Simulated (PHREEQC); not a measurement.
PHREEQC input (ion-association model, wateq4f.dat):

```
SOLUTION 1
  temp 75
  units mol/kgw
  pH 7 charge
  F 0.050198
  N(-3) 0.025
  Si 3.3e-05
  B 0.0007
  S(6) 7.4e-05
END
```

Output (species under 1e-10 mol/kgw left out):

```
Initial solution 1.

-----------------------------Solution composition------------------------------

	Elements           Molality       Moles

	B                 7.000e-04   7.000e-04
	F                 5.020e-02   5.020e-02
	N(-3)             2.500e-02   2.500e-02
	S(6)              7.400e-05   7.400e-05
	Si                3.300e-05   3.300e-05

----------------------------Description of solution----------------------------

                                       pH  =   3.561      Charge balance
                                       pe  =   4.000
                        Activity of water  =   0.999
                 Ionic strength (mol/kgw)  =   2.540e-02
                       Mass of water (kg)  =   1.000e+00
                 Total alkalinity (eq/kg)  =  -2.535e-02
                       Temperature (°C)  =  75.00
                  Electrical balance (eq)  =   6.315e-18
 Percent error, 100*(Cat-|An|)/(Cat+|An|)  =   0.00
                               Iterations  =   9
                                  Total H  = 1.111357e+02
                                  Total O  = 5.550658e+01

----------------------------Distribution of species----------------------------

                                               Log       Log       Log    mole V
   Species          Molality    Activity  Molality  Activity     Gamma  cm³/mol

   H+              3.160e-04   2.748e-04    -3.500    -3.561    -0.061      0.00
   OH-             8.443e-10   7.093e-10    -9.073    -9.149    -0.076     (0)
   H2O             5.551e+01   9.988e-01     1.744    -0.001     0.000     18.48
B             7.000e-04
   BF4-            6.529e-04   5.439e-04    -3.185    -3.264    -0.079     (0)
   BF3OH-          3.275e-05   2.728e-05    -4.485    -4.564    -0.079     (0)
   BF2(OH)2-       1.263e-05   1.052e-05    -4.899    -4.978    -0.079     (0)
   H3BO3           1.701e-06   1.711e-06    -5.769    -5.767     0.003     (0)
   BF(OH)3-        2.409e-08   2.007e-08    -7.618    -7.698    -0.079     (0)
F             5.020e-02
   F-              2.240e-02   1.881e-02    -1.650    -1.726    -0.076     (0)
   HF              2.054e-02   2.066e-02    -1.687    -1.685     0.003     (0)
   HF2-            2.008e-03   1.686e-03    -2.697    -2.773    -0.076     (0)
   BF4-            6.529e-04   5.439e-04    -3.185    -3.264    -0.079     (0)
   H2F2            1.558e-04   1.567e-04    -3.808    -3.805     0.003     (0)
   SiF6-2          3.300e-05   1.717e-05    -4.482    -4.765    -0.284     (0)
   BF3OH-          3.275e-05   2.728e-05    -4.485    -4.564    -0.079     (0)
   BF2(OH)2-       1.263e-05   1.052e-05    -4.899    -4.978    -0.079     (0)
   BF(OH)3-        2.409e-08   2.007e-08    -7.618    -7.698    -0.079     (0)
N(-3)         2.500e-02
   NH4+            2.499e-02   2.111e-02    -1.602    -1.676    -0.073     (0)
   NH4SO4-         1.005e-05   8.532e-06    -4.998    -5.069    -0.071     (0)
   NH3             8.829e-07   8.829e-07    -6.054    -6.054     0.000     (0)
S(6)          7.400e-05
   SO4-2           6.043e-05   3.138e-05    -4.219    -4.503    -0.285     (0)
   NH4SO4-         1.005e-05   8.532e-06    -4.998    -5.069    -0.071     (0)
   HSO4-           3.522e-06   2.981e-06    -5.453    -5.526    -0.072     (0)
Si            3.300e-05
   SiF6-2          3.300e-05   1.717e-05    -4.482    -4.765    -0.284     (0)
   H4SiO4          2.285e-09   2.298e-09    -8.641    -8.639     0.003     (0)

------------------------------Saturation indices-------------------------------

  Phase               SI** log IAP   log K(348 K,   1 atm)

  Chalcedony       -5.58     -8.64   -3.05  SiO2
  Cristobalite     -5.63     -8.64   -3.01  SiO2
  H2(g)           -15.12    -18.46   -3.34  H2
  H2O(g)           -0.40     -0.00    0.40  H2O
  NH3(g)           -6.96     -6.05    0.91  NH3
  O2(g)           -38.55    -41.65   -3.10  O2
  Quartz           -5.29     -8.64   -3.35  SiO2
  Silicagel        -6.09     -8.64   -2.55  SiO2
  SiO2(a)          -6.28     -8.64   -2.36  SiO2

**For a gas, SI = log10(fugacity). Fugacity = pressure * phi / 1 atm.
  For ideal gases, phi = 1.
```

No solid was allowed to form. Species that the database lacks are ignored. Constants without temperature data keep their 25 °C values here. SiF6-2 is the database's only silicon fluoride. Real BF4- forms and hydrolyses slowly; the run takes it at equilibrium. Rows of some solids may be left out of the saturation table. The pe isn't typed and stays at its default of 4, so the indices of metals, sulfur and redox gases mean little. Solids whose constants lack an enthalpy keep their 25 °C log K in the table.
